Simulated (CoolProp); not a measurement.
A simple Rankine cycle with R1234ze(E): condensing at 331.15 K, boiler at 3.01 MPa, turbine inlet 387.9 K, turbine efficiency 0.75, pump efficiency 0.7, no recuperator. Each further row changes one setting.

Computed with CoolProp (reference Helmholtz-energy equation of state, Thol 2016).

```json
[
 {"case": "as stated", "thermal efficiency (%)": "___", "net work (kJ/kg)": "___", "heat in (kJ/kg)": "172", "turbine exit temperature (K)": "351.6", "volume ratio over the turbine": "2.87"},
 {"case": "turbine inlet 407.9 K", "thermal efficiency (%)": "___", "net work (kJ/kg)": "12.9", "heat in (kJ/kg)": "200", "turbine exit temperature (K)": "___", "volume ratio over the turbine": "2.70"},
 {"case": "condensing temperature 323.15 K", "thermal efficiency (%)": "7.4", "net work (kJ/kg)": "13.6", "heat in (kJ/kg)": "___", "turbine exit temperature (K)": "345.4", "volume ratio over the turbine": "___"},
 {"case": "boiler pressure 2.11 MPa", "thermal efficiency (%)": "4.2", "net work (kJ/kg)": "8.00", "heat in (kJ/kg)": "189", "turbine exit temperature (K)": "369.3", "volume ratio over the turbine": "___"},
 {"case": "turbine efficiency 0.65", "thermal efficiency (%)": "5.3", "net work (kJ/kg)": "9.03", "heat in (kJ/kg)": "172", "turbine exit temperature (K)": "353.2", "volume ratio over the turbine": "2.89"}
]
```

Problem. Complete the blanks.

Solution. 
- as stated, thermal efficiency (%): 6.3
- as stated, net work (kJ/kg): 10.8
- turbine inlet 407.9 K, thermal efficiency (%): 6.4
- turbine inlet 407.9 K, turbine exit temperature (K): 375.6
- condensing temperature 323.15 K, heat in (kJ/kg): 184
- condensing temperature 323.15 K, volume ratio over the turbine: 3.55
- boiler pressure 2.11 MPa, volume ratio over the turbine: 1.82
